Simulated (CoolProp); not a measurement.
CHF3 (R23) at 335.92 K and 3.17 MPa flows at 0.55 m/s in a round tube of 4.6 mm bore and 1.5 µm roughness, fully developed (64/Re and Nu = 3.66 if laminar; Colebrook and Gnielinski if turbulent). Each further row changes one setting.

Values from CoolProp's reference Helmholtz-energy equation of state, Penoncello 2003.

| case | Reynolds number | Darcy friction factor | pressure drop (Pa/m) | heat-transfer coefficient (W/(m² K)) | mass flow (kg/h) |
|---|---|---|---|---|---|
| as stated | 13800 | 0.0290 | ___ | ___ | 3.16 |
| velocity 1.1 m/s | 27700 | 0.0248 | 313 | 337 | ___ |
| diameter 9.2 mm | 27700 | 0.0244 | 38.5 | 166 | ___ |

Task: Some entries are withheld; supply them.

Result: 
- as stated, pressure drop (Pa/m): 91.5
- as stated, heat-transfer coefficient (W/(m² K)): 191
- velocity 1.1 m/s, mass flow (kg/h): 6.32
- diameter 9.2 mm, mass flow (kg/h): 12.6

Viscosity comes from a separate model (Shan 2000). Thermal conductivity comes from a separate model (Shan 2000).
